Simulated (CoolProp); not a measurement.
A single-stage vapour-compression cycle with the fluid: evaporating at 296.15 K (dew point), condensing at 321.15 K (bubble point), superheat 8 K, subcooling 8 K, compressor efficiency 0.75, no pressure losses. The same conditions are run with several fluids, on thermodynamics alone (safety and materials aside).

Values from CoolProp's reference Helmholtz-energy equation of state of each fluid (R1132(E): Akasaka 2024; methanol: de Reuck 1993; propane: Lemmon 2009; R1234ze(E): Thol 2016; sulfur dioxide: Gao 2016; R236FA: Pan 2012).

```json
[
 {"fluid": "R1132(E)", "cooling COP": "7.56", "pressure ratio": "1.83", "discharge temperature (K)": "342.7", "refrigerating effect (kJ/kg)": "195", "volumetric capacity (kJ/m³)": "9730"},
 {"fluid": "methanol", "cooling COP": "8.27", "pressure ratio": "3.34", "discharge temperature (K)": "394.0", "refrigerating effect (kJ/kg)": "1150", "volumetric capacity (kJ/m³)": "226"},
 {"fluid": "propane", "cooling COP": "8.00", "pressure ratio": "1.81", "discharge temperature (K)": "335.1", "refrigerating effect (kJ/kg)": "308", "volumetric capacity (kJ/m³)": "5740"},
 {"fluid": "R1234ze(E)", "cooling COP": "8.26", "pressure ratio": "2.02", "discharge temperature (K)": "331.6", "refrigerating effect (kJ/kg)": "152", "volumetric capacity (kJ/m³)": "3620"},
 {"fluid": "sulfur dioxide", "cooling COP": "8.22", "pressure ratio": "2.17", "discharge temperature (K)": "371.1", "refrigerating effect (kJ/kg)": "340", "volumetric capacity (kJ/m³)": "3360"},
 {"fluid": "R236FA", "cooling COP": "8.39", "pressure ratio": "2.17", "discharge temperature (K)": "327.8", "refrigerating effect (kJ/kg)": "132", "volumetric capacity (kJ/m³)": "2190"}
]
```
